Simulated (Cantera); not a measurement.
A freely propagating, adiabatic, planar premixed flame of 17.5 % CH3OH, 18.7 % O2, 63.7 % N2, equivalence ratio 1.4, unburnt at 475 K and 0.650 bar; mixture-averaged transport, grid criteria slope 0.08 and curve 0.16, no radiation.

Model: GRI-Mech 3.0 (53 species, 325 reactions), integrated in Cantera. GRI-Mech 3.0 was tuned for natural gas; its chemistry of methanol as a main component is partial and can be far from experiment. Burning velocities carry a grid error of a few per cent, more on coarse grids.

x: mole fraction of selected species; z is measured from the peak of heat release.

| z (mm) | T (K) | u (m/s) | x CH3OH | x O2 | x CH2CO | x H2O2 | x HCO | x OH |
|---|---|---|---|---|---|---|---|---|
| -0.984 | 475 | 1.22 | 0.174 | 0.186 | <1e-8 | 1.07e-6 | <1e-8 | <1e-8 |
| -0.656 | 478 | 1.23 | 0.173 | 0.185 | <1e-8 | 7.21e-6 | <1e-8 | <1e-8 |
| -0.492 | 489 | 1.27 | 0.171 | 0.183 | 2.09e-8 | 3.40e-5 | <1e-8 | <1e-8 |
| -0.328 | 565 | 1.50 | 0.164 | 0.174 | 2.93e-7 | 0.000229 | <1e-8 | <1e-8 |
| -0.164 | 946 | 2.64 | 0.122 | 0.138 | 3.95e-6 | 0.00132 | … | 1.60e-6 |
| -0.0820 | 1330 | 3.87 | 0.0687 | 0.0989 | 1.10e-5 | 0.00185 | … | 0.000110 |
| 0 | 1713 | 5.20 | 0.0130 | 0.0593 | 2.20e-5 | 0.000251 | … | 0.00146 |
| 0.0820 | 1861 | 5.72 | 0.000366 | 0.0344 | 8.55e-6 | 2.28e-6 | … | 0.00399 |
| 0.164 | 1900 | 5.83 | 2.42e-6 | 0.0190 | 9.36e-7 | 2.56e-7 | … | 0.00632 |
| 0.328 | 1939 | 5.91 | <1e-8 | 0.00750 | <1e-8 | 2.13e-7 | … | 0.00792 |
| 0.656 | 1980 | 6.00 | <1e-8 | 0.00403 | <1e-8 | 1.67e-7 | … | 0.00787 |
| 1.31 | 2026 | 6.11 | <1e-8 | 0.00291 | <1e-8 | 1.25e-7 | … | 0.00724 |
| 2.63 | 2080 | 6.25 | <1e-8 | 0.00192 | <1e-8 | 8.67e-8 | … | 0.00620 |

Task: What belongs in the gaps?

Result: 
- -0.164, x HCO: 3.11e-7
- -0.0820, x HCO: 5.47e-5
- 0, x HCO: 0.000496
- 0.0820, x HCO: 0.000123
- 0.164, x HCO: 4.55e-6
- 0.328, x HCO: 3.35e-7
- 0.656, x HCO: 2.39e-7
- 1.31, x HCO: 1.91e-7
- 2.63, x HCO: 1.43e-7
